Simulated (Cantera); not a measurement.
Source: NASA polynomial tables (part measured, part estimated), evaluated in Cantera. Values are per mole of reaction as written; species without (g) are pure solids or liquids, kept so even where they would boil at 1 bar.

Problem. Between 2100 and 2225 K, where is each reaction favourable under standard conditions?
- 9 Ti2O3 + O3(g) ⇌ 6 Ti3O5
- Ti2O3 ⇌ 2 Ti + O3(g)
- 4 TiO(g) + 3 O(g) ⇌ Ti4O7

Solution. 
- 9 Ti2O3 + O3(g) ⇌ 6 Ti3O5: ΔG° is -980 kJ at 2100 K and -979 kJ at 2225 K; it stays negative (K > 1). ΔH° is -1107 kJ and ΔS° -58 J/K at 2225 K.
- Ti2O3 ⇌ 2 Ti + O3(g): ΔG° is 1245 kJ at 2100 K and 1225 kJ at 2225 K; it stays positive (K < 1). ΔH° is 1557 kJ and ΔS° 149 J/K at 2225 K.
- 4 TiO(g) + 3 O(g) ⇌ Ti4O7: ΔG° is -1966 kJ at 2100 K and -1846 kJ at 2225 K; it stays negative (K > 1). ΔH° is -3973 kJ and ΔS° -956 J/K at 2225 K.
